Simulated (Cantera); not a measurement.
Mixture: 11.0 % CH3OH, 18.7 % O2, 70.4 % N2, at 0.987 atm, adiabatic and at constant pressure. Ignition delay is the time to a rise of 400 K.

Cantera simulation using GRI-Mech 3.0 (53 species, 325 reactions); the numbers are that mechanism's predictions, not measurements. GRI-Mech 3.0 was tuned for natural gas; its chemistry of methanol as a main component is partial and can be far from experiment.

Task: At T0 = 1575 K, what is the delay, and which 8 reactions control it most (d ln τ / d ln k, from doubling and halving each rate constant)?

Result: The delay is 0.124 ms.
```csv
reaction,d ln τ / d ln k,faster rate
2 OH (+M) <=> H2O2 (+M),-0.24,shortens it
CH2O + HO2 <=> H2O2 + HCO,-0.23,shortens it
CH3 + OH (+M) <=> CH3OH (+M),-0.20,shortens it
CH2(S) + H2O (+M) <=> CH3OH (+M),-0.15,shortens it
H + O2 <=> O + OH,-0.14,shortens it
CH3OH + OH <=> CH3O + H2O,-0.14,shortens it
H2O2 + OH <=> H2O + HO2,0.10,lengthens it
CH3OH + H <=> CH2OH + H2,0.07,lengthens it
```
